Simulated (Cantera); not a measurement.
Input (Python, Cantera) and output of one run.

```python
import numpy as np
import cantera as ct

gas_names = """
    Fe H H2 H2S N NH NH2 NH3 N2 N2H2 N2H4 S SH SN S2 S8
""".split()
cond_names = """
    Fe(a) Fe(c) Fe(d) Fe(L) FeS(a) FeS(b) FeS(c) FeS(L) FeS2(s) S(cr1) S(cr2) S(L)
""".split()


# ... load() reads the species with a 1 bar reference pressure and builds the phases ...
atoms = {
    'FeS': {'Fe': 1, 'S': 1},
    'H2': {'H': 2},
    'N2': {'N': 2},
}
top_T = {'FeS2(s)': 1010}  # K; cautious upper limits of use, not melting points


# ... equilibrate(T, P, feed) seeds the gas with the atoms and calls Mixture.equilibrate('TP', solver="vcs", rtol=1e-11, max_steps=5000) ...
results = []
feed = {'FeS': 1, 'H2': 8.3, 'N2': 14}  # mol
for P in [10, 32, 100, 320, 1000, 3200, 10000, 32000, 100000, 320000, 1000000]:
    for T in [873, 923, 973, 1023, 1073, 1123, 1173, 1223, 1273, 1323, 1373, 1423, 1473, 1523]:
        mix = equilibrate(T, P, feed)
        results.append((T, P, feed, dict(zip(mix.species_names, mix.species_moles))))

for T, P, feed, n in results:
    print(f"{T:7g} {P:10.4g}  " + (" + ".join(c for c in cond_names if n.get(c, 0) > 1e-12) or "gas only"))
```

It prints:

```
    873         10  Fe(a) + FeS(c)
    923         10  Fe(a) + FeS(c)
    973         10  Fe(a) + FeS(c)
   1023         10  Fe(a) + FeS(c)
   1073         10  Fe(a) + FeS(c)
   1123         10  Fe(a) + FeS(c)
   1173         10  Fe(a) + FeS(c)
   1223         10  Fe(c) + FeS(c)
   1273         10  Fe(c) + FeS(c)
   1323         10  Fe(c) + FeS(c)
   1373         10  Fe(c) + FeS(c)
   1423         10  Fe(c)
   1473         10  Fe(c)
   1523         10  Fe(c)
    873         32  Fe(a) + FeS(c)
    923         32  Fe(a) + FeS(c)
    973         32  Fe(a) + FeS(c)
   1023         32  Fe(a) + FeS(c)
   1073         32  Fe(a) + FeS(c)
   1123         32  Fe(a) + FeS(c)
   1173         32  Fe(a) + FeS(c)
   1223         32  Fe(c) + FeS(c)
   1273         32  Fe(c) + FeS(c)
   1323         32  Fe(c) + FeS(c)
   1373         32  Fe(c) + FeS(c)
   1423         32  Fe(c) + FeS(c)
   1473         32  Fe(c)
   1523         32  Fe(c)
    873        100  Fe(a) + FeS(c)
    923        100  Fe(a) + FeS(c)
    973        100  Fe(a) + FeS(c)
   1023        100  Fe(a) + FeS(c)
   1073        100  Fe(a) + FeS(c)
   1123        100  Fe(a) + FeS(c)
   1173        100  Fe(a) + FeS(c)
   1223        100  Fe(c) + FeS(c)
   1273        100  Fe(c) + FeS(c)
   1323        100  Fe(c) + FeS(c)
   1373        100  Fe(c) + FeS(c)
   1423        100  Fe(c) + FeS(c)
   1473        100  Fe(c) + FeS(L)
   1523        100  Fe(c)
    873        320  Fe(a) + FeS(c)
    923        320  Fe(a) + FeS(c)
    973        320  Fe(a) + FeS(c)
   1023        320  Fe(a) + FeS(c)
   1073        320  Fe(a) + FeS(c)
   1123        320  Fe(a) + FeS(c)
   1173        320  Fe(a) + FeS(c)
   1223        320  Fe(c) + FeS(c)
   1273        320  Fe(c) + FeS(c)
   1323        320  Fe(c) + FeS(c)
   1373        320  Fe(c) + FeS(c)
   1423        320  Fe(c) + FeS(c)
   1473        320  Fe(c) + FeS(L)
   1523        320  Fe(c) + FeS(L)
    873       1000  Fe(a) + FeS(c)
    923       1000  Fe(a) + FeS(c)
    973       1000  Fe(a) + FeS(c)
   1023       1000  Fe(a) + FeS(c)
   1073       1000  Fe(a) + FeS(c)
   1123       1000  Fe(a) + FeS(c)
   1173       1000  Fe(a) + FeS(c)
   1223       1000  Fe(c) + FeS(c)
   1273       1000  Fe(c) + FeS(c)
   1323       1000  Fe(c) + FeS(c)
   1373       1000  Fe(c) + FeS(c)
   1423       1000  Fe(c) + FeS(c)
   1473       1000  Fe(c) + FeS(L)
   1523       1000  Fe(c) + FeS(L)
    873       3200  Fe(a) + FeS(c)
    923       3200  Fe(a) + FeS(c)
    973       3200  Fe(a) + FeS(c)
   1023       3200  Fe(a) + FeS(c)
   1073       3200  Fe(a) + FeS(c)
   1123       3200  Fe(a) + FeS(c)
   1173       3200  Fe(a) + FeS(c)
   1223       3200  Fe(c) + FeS(c)
   1273       3200  Fe(c) + FeS(c)
   1323       3200  Fe(c) + FeS(c)
   1373       3200  Fe(c) + FeS(c)
   1423       3200  Fe(c) + FeS(c)
   1473       3200  Fe(c) + FeS(L)
   1523       3200  Fe(c) + FeS(L)
    873      1e+04  Fe(a) + FeS(c)
    923      1e+04  Fe(a) + FeS(c)
    973      1e+04  Fe(a) + FeS(c)
   1023      1e+04  Fe(a) + FeS(c)
   1073      1e+04  Fe(a) + FeS(c)
   1123      1e+04  Fe(a) + FeS(c)
   1173      1e+04  Fe(a) + FeS(c)
   1223      1e+04  Fe(c) + FeS(c)
   1273      1e+04  Fe(c) + FeS(c)
   1323      1e+04  Fe(c) + FeS(c)
   1373      1e+04  Fe(c) + FeS(c)
   1423      1e+04  Fe(c) + FeS(c)
   1473      1e+04  Fe(c) + FeS(L)
   1523      1e+04  Fe(c) + FeS(L)
    873    3.2e+04  Fe(a) + FeS(c)
    923    3.2e+04  Fe(a) + FeS(c)
    973    3.2e+04  Fe(a) + FeS(c)
   1023    3.2e+04  Fe(a) + FeS(c)
   1073    3.2e+04  Fe(a) + FeS(c)
   1123    3.2e+04  Fe(a) + FeS(c)
   1173    3.2e+04  Fe(a) + FeS(c)
   1223    3.2e+04  Fe(c) + FeS(c)
   1273    3.2e+04  Fe(c) + FeS(c)
   1323    3.2e+04  Fe(c) + FeS(c)
   1373    3.2e+04  Fe(c) + FeS(c)
   1423    3.2e+04  Fe(c) + FeS(c)
   1473    3.2e+04  Fe(c) + FeS(L)
   1523    3.2e+04  Fe(c) + FeS(L)
    873      1e+05  Fe(a) + FeS(c)
    923      1e+05  Fe(a) + FeS(c)
    973      1e+05  Fe(a) + FeS(c)
   1023      1e+05  Fe(a) + FeS(c)
   1073      1e+05  Fe(a) + FeS(c)
   1123      1e+05  Fe(a) + FeS(c)
   1173      1e+05  Fe(a) + FeS(c)
   1223      1e+05  Fe(c) + FeS(c)
   1273      1e+05  Fe(c) + FeS(c)
   1323      1e+05  Fe(c) + FeS(c)
   1373      1e+05  Fe(c) + FeS(c)
   1423      1e+05  Fe(c) + FeS(c)
   1473      1e+05  Fe(c) + FeS(L)
   1523      1e+05  Fe(c) + FeS(L)
    873    3.2e+05  Fe(a) + FeS(c)
    923    3.2e+05  Fe(a) + FeS(c)
    973    3.2e+05  Fe(a) + FeS(c)
   1023    3.2e+05  Fe(a) + FeS(c)
   1073    3.2e+05  Fe(a) + FeS(c)
   1123    3.2e+05  Fe(a) + FeS(c)
   1173    3.2e+05  Fe(a) + FeS(c)
   1223    3.2e+05  Fe(c) + FeS(c)
   1273    3.2e+05  Fe(c) + FeS(c)
   1323    3.2e+05  Fe(c) + FeS(c)
   1373    3.2e+05  Fe(c) + FeS(c)
   1423    3.2e+05  Fe(c) + FeS(c)
   1473    3.2e+05  Fe(c) + FeS(L)
   1523    3.2e+05  Fe(c) + FeS(L)
    873      1e+06  Fe(a) + FeS(c)
    923      1e+06  Fe(a) + FeS(c)
    973      1e+06  Fe(a) + FeS(c)
   1023      1e+06  Fe(a) + FeS(c)
   1073      1e+06  Fe(a) + FeS(c)
   1123      1e+06  Fe(a) + FeS(c)
   1173      1e+06  Fe(a) + FeS(c)
   1223      1e+06  Fe(c) + FeS(c)
   1273      1e+06  Fe(c) + FeS(c)
   1323      1e+06  Fe(c) + FeS(c)
   1373      1e+06  Fe(c) + FeS(c)
   1423      1e+06  Fe(c) + FeS(c)
   1473      1e+06  Fe(c) + FeS(L)
   1523      1e+06  Fe(c) + FeS(L)
```

Equilibrium computed with Cantera from the NASA thermochemical tables; the gas is ideal and each condensed phase is pure. Metal and sulfide melt together well below either melting point, which pure phases cannot show. Mutual solubility and eutectic melting of coexisting phases are not modelled. FeS: taken at fixed stoichiometry.
